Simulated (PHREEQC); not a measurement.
PHREEQC input (ion-association model, phreeqc.dat):

```
SOLUTION 1
  temp 20
  units mol/kgw
  pH 7 charge
  Cl 0.03
  Ca 0.015
  S(6) 0.16
  Na 0.32
END
```

Output (species under 1e-10 mol/kgw left out):

```
Initial solution 1.

-----------------------------Solution composition------------------------------

	Elements           Molality       Moles

	Ca                1.500e-02   1.500e-02
	Cl                3.000e-02   3.000e-02
	Na                3.200e-01   3.200e-01
	S(6)              1.600e-01   1.600e-01

----------------------------Description of solution----------------------------

                                       pH  =   7.305      Charge balance
                                       pe  =   4.000
    Specific Conductance (µS/cm,  20°C)  = 20399
                        Density (g/cm³)  =   1.01972
                               Volume (L)  =   1.00459
                        Activity of water  =   0.992
                 Ionic strength (mol/kgw)  =   4.210e-01
                       Mass of water (kg)  =   1.000e+00
                 Total alkalinity (eq/kg)  =  -5.482e-17
                       Temperature (°C)  =  20.00
                  Electrical balance (eq)  =   1.638e-14
 Percent error, 100*(Cat-|An|)/(Cat+|An|)  =   0.00
                               Iterations  =   7
                                  Total H  = 1.110124e+02
                                  Total O  = 5.614622e+01

----------------------------Distribution of species----------------------------

                                               Log       Log       Log    mole V
   Species          Molality    Activity  Molality  Activity     Gamma  cm³/mol

   OH-             2.112e-07   1.369e-07    -6.675    -6.863    -0.188     -3.31
   H+              6.426e-08   4.958e-08    -7.192    -7.305    -0.113      0.00
   H2O             5.551e+01   9.918e-01     1.744    -0.004     0.000     18.05
Ca            1.500e-02
   CaSO4           7.804e-03   8.598e-03    -2.108    -2.066     0.042      7.30
   Ca+2            7.196e-03   1.951e-03    -2.143    -2.710    -0.567    -17.04
   CaOH+           8.843e-09   6.478e-09    -8.053    -8.189    -0.135     (0)
   CaHSO4+         3.571e-09   2.616e-09    -8.447    -8.582    -0.135     (0)
Cl            3.000e-02
   Cl-             3.000e-02   1.991e-02    -1.523    -1.701    -0.178     18.45
Na            3.200e-01
   Na+             2.836e-01   2.049e-01    -0.547    -0.688    -0.141     -0.95
   NaSO4-          3.639e-02   2.560e-02    -1.439    -1.592    -0.153     19.54
S(6)          1.600e-01
   SO4-2           1.158e-01   2.574e-02    -0.936    -1.589    -0.653     16.02
   NaSO4-          3.639e-02   2.560e-02    -1.439    -1.592    -0.153     19.54
   CaSO4           7.804e-03   8.598e-03    -2.108    -2.066     0.042      7.30
   HSO4-           1.522e-07   1.115e-07    -6.818    -6.953    -0.135     40.43
   CaHSO4+         3.571e-09   2.616e-09    -8.447    -8.582    -0.135     (0)

------------------------------Saturation indices-------------------------------

  Phase               SI** log IAP   log K(293 K,   1 atm)

  Gypsum            0.27     -4.31   -4.58  CaSO4:2H2O
  H2(g)           -22.65    -25.74   -3.09  H2
  H2O(g)           -1.64     -0.00    1.63  H2O
  Halite           -3.96     -2.39    1.57  NaCl
  O2(g)           -39.70    -42.55   -2.85  O2

**For a gas, SI = log10(fugacity). Fugacity = pressure * phi / 1 atm.
  For ideal gases, phi = 1.
```

This is a speciation only: nothing precipitates in the calculation. The solution is supersaturated, for example in Gypsum, so a real one may precipitate; this is no full list. Species that the database lacks are ignored. Rows of some solids may be left out of the saturation table. The pe isn't typed and stays at its default of 4, so the indices of metals, sulfur and redox gases mean little.
